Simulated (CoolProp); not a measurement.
A single-stage vapour-compression cycle with the fluid: evaporating at 293.15 K (dew point), condensing at 337.15 K (bubble point), superheat 5 K, subcooling 8 K, compressor efficiency 0.8, no pressure losses. The same conditions are run with several fluids, on thermodynamics alone (safety and materials aside).

Model: reference Helmholtz-energy equation of state of each fluid (R1233zd(E): Akasaka 2022; benzene: Thol 2012; R113: Marx 1992; isopentane: Lemmon 2006; ammonia: Gao 2020; R236FA: Pan 2012), in CoolProp.

**Question.** Rank R1233zd(E), benzene, R113, isopentane, ammonia, R236FA by cooling COP, highest first.

**Answer.** benzene (4.94), R113 (4.77), R1233zd(E) (4.71), isopentane (4.68), ammonia (4.51), R236FA (4.41)

```csv
fluid,pressure ratio,discharge temperature (K),refrigerating effect (kJ/kg),volumetric capacity (kJ/m³)
R1233zd(E),4.02,344.6,154,916
benzene,5.99,364.5,379,120
R113,4.62,339.6,123,346
isopentane,3.97,337.2,273,631
ammonia,3.36,408.3,1020,6680
R236FA,3.69,337.7,107,1630
```

The compression ends wet for: isopentane.
